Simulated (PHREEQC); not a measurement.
Part of a PHREEQC output (ion-association model, phreeqc.dat) (species under 1e-09 mol/kgw left out):

```
Initial solution 1.

-----------------------------Solution composition------------------------------

	Elements           Molality       Moles

	Br                7.400e-03   7.400e-03
	S(6)              2.900e-02   2.900e-02
	Zn                2.900e-02   2.900e-02

----------------------------Description of solution----------------------------

                                       pH  =   2.496      Charge balance
                                       pe  =   4.000
    Specific Conductance (µS/cm,  48°C)  = 7311
                        Density (g/cm³)  =   0.99385
                               Volume (L)  =   1.01150
                        Activity of water  =   0.999
                 Ionic strength (mol/kgw)  =   7.115e-02
                       Mass of water (kg)  =   1.000e+00
                 Total alkalinity (eq/kg)  =  -7.400e-03
                       Temperature (°C)  =  48.00
                  Electrical balance (eq)  =  -2.840e-11
 Percent error, 100*(Cat-|An|)/(Cat+|An|)  =  -0.00
                               Iterations  =  11
                                  Total H  = 1.110198e+02
                                  Total O  = 5.562222e+01

----------------------------Distribution of species----------------------------

                                               Log       Log       Log    mole V
   Species          Molality    Activity  Molality  Activity     Gamma  cm³/mol

   H+              3.829e-03   3.192e-03    -2.417    -2.496    -0.079      0.00
   H2O             5.551e+01   9.990e-01     1.744    -0.000     0.000     18.22
Br            7.400e-03
   Br-             7.386e-03   5.705e-03    -2.132    -2.244    -0.112     25.35
   ZnBr+           1.354e-05   1.074e-05    -4.868    -4.969    -0.101     (0)
   ZnBr2           2.400e-08   2.439e-08    -7.620    -7.613     0.007     (0)
S(6)          2.900e-02
   SO4-2           1.319e-02   5.295e-03    -1.880    -2.276    -0.396     17.13
   ZnSO4           1.030e-02   1.047e-02    -1.987    -1.980     0.007     18.95
   HSO4-           3.571e-03   2.832e-03    -2.447    -2.548    -0.101     41.49
   Zn(SO4)2-2      9.672e-04   3.824e-04    -3.014    -3.417    -0.403      2.67
Zn            2.900e-02
   Zn+2            1.772e-02   7.158e-03    -1.752    -2.145    -0.394    -26.03
   ZnSO4           1.030e-02   1.047e-02    -1.987    -1.980     0.007     18.95
   Zn(SO4)2-2      9.672e-04   3.824e-04    -3.014    -3.417    -0.403      2.67
   ZnBr+           1.354e-05   1.074e-05    -4.868    -4.969    -0.101     (0)
   ZnBr2           2.400e-08   2.439e-08    -7.620    -7.613     0.007     (0)
   ZnOH+           1.565e-08   1.241e-08    -7.806    -7.906    -0.101     (0)

------------------------------Saturation indices-------------------------------

  Phase               SI** log IAP   log K(321 K,   1 atm)

  H2(g)           -13.10    -16.23   -3.14  H2
  H2O(g)           -0.96     -0.00    0.96  H2O
  O2(g)           -50.00    -53.02   -3.02  O2
  Zn(OH)2(e)       -8.65      2.85   11.50  Zn(OH)2

**For a gas, SI = log10(fugacity). Fugacity = pressure * phi / 1 atm.
  For ideal gases, phi = 1.
```

**Question.** What share of the Zn does its main species hold, and what mean charge does dissolved Zn carry?

**Answer.** Zn+2 holds 61 % of the Zn; over all its species the charge per Zn is 1.16.

This is a speciation only: nothing precipitates in the calculation. Constants without temperature data keep their 25 °C values here. Rows of some solids may be left out of the saturation table. The pe isn't typed and stays at its default of 4, so the indices of metals, sulfur and redox gases mean little. The printed conductance leaves out ions that have no diffusion coefficient in the database. Solids whose constants lack an enthalpy keep their 25 °C log K in the table.
